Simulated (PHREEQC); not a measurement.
PHREEQC input (ion-association model, phreeqc.dat):

```
SOLUTION 1
  temp 25
  units mmol/kgw
  pH 7 charge
  S(6) 0.048
  Cu(2) 0.048
  C(4) 1 CO2(g) -2
END
```

Output (species under 1e-12 mol/kgw left out):

```
Initial solution 1.

-----------------------------Solution composition------------------------------

	Elements           Molality       Moles

	C(4)              3.529e-04   3.529e-04  Equilibrium with CO2(g)
	Cu(2)             4.800e-05   4.800e-05
	S(6)              4.800e-05   4.800e-05

----------------------------Description of solution----------------------------

                                       pH  =   4.905      Charge balance
                                       pe  =   4.000
    Specific Conductance (µS/cm,  25°C)  = 17
                        Density (g/cm³)  =   0.99705
                               Volume (L)  =   1.00298
                        Activity of water  =   1.000
                 Ionic strength (mol/kgw)  =   2.023e-04
                       Mass of water (kg)  =   1.000e+00
                 Total alkalinity (eq/kg)  =  -1.973e-13
                       Total CO2 (mol/kg)  =   3.529e-04
                       Temperature (°C)  =  25.00
                  Electrical balance (eq)  =   5.385e-14
 Percent error, 100*(Cat-|An|)/(Cat+|An|)  =   0.00
                               Iterations  =   7
                                  Total H  = 1.110125e+02
                                  Total O  = 5.550713e+01

----------------------------Distribution of species----------------------------

                                               Log       Log       Log    mole V
   Species          Molality    Activity  Molality  Activity     Gamma  cm³/mol

   H+              1.265e-05   1.245e-05    -4.898    -4.905    -0.007      0.00
   OH-             8.266e-10   8.131e-10    -9.083    -9.090    -0.007     -4.12
   H2O             5.551e+01   1.000e+00     1.744    -0.000     0.000     18.07
C(4)          3.529e-04
   CO2             3.402e-04   3.403e-04    -3.468    -3.468     0.000     34.43
   HCO3-           1.236e-05   1.216e-05    -4.908    -4.915    -0.007     24.67
   CuHCO3+         2.744e-07   2.699e-07    -6.562    -6.569    -0.007     (0)
   CuCO3           1.090e-08   1.090e-08    -7.963    -7.963     0.000     (0)
   (CO2)2          2.125e-09   2.125e-09    -8.673    -8.673     0.000     68.87
   CO3-2           4.889e-11   4.580e-11   -10.311   -10.339    -0.028     -5.34
Cu(2)         4.800e-05
   Cu+2            4.727e-05   4.429e-05    -4.325    -4.354    -0.028    -26.67
   CuSO4           4.028e-07   4.028e-07    -6.395    -6.395     0.000     13.09
   CuHCO3+         2.744e-07   2.699e-07    -6.562    -6.569    -0.007     (0)
   CuOH+           3.617e-08   3.558e-08    -7.442    -7.449    -0.007     (0)
   CuCO3           1.090e-08   1.090e-08    -7.963    -7.963     0.000     (0)
   Cu(OH)2         5.972e-09   5.972e-09    -8.224    -8.224     0.000     (0)
   Cu2(OH)2+2      5.916e-10   5.541e-10    -9.228    -9.256    -0.028     (0)
S(6)          4.800e-05
   SO4-2           4.754e-05   4.454e-05    -4.323    -4.351    -0.028     14.45
   CuSO4           4.028e-07   4.028e-07    -6.395    -6.395     0.000     13.09
   HSO4-           5.479e-08   5.390e-08    -7.261    -7.268    -0.007     40.26

------------------------------Saturation indices-------------------------------

  Phase               SI** log IAP   log K(298 K,   1 atm)

  CO2(g)           -2.00     -3.47   -1.47  CO2	 Pressure   0.0 atm, phi 1.000
  H2(g)           -17.86    -20.96   -3.10  H2
  H2O(g)           -1.50     -0.00    1.50  H2O
  O2(g)           -47.57    -50.46   -2.89  O2

**For a gas, SI = log10(fugacity). Fugacity = pressure * phi / 1 atm.
  For ideal gases, phi = 1.
```

No solid was allowed to form. Species that the database lacks are ignored. Rows of some solids may be left out of the saturation table. The pe isn't typed and stays at its default of 4, so the indices of metals, sulfur and redox gases mean little.
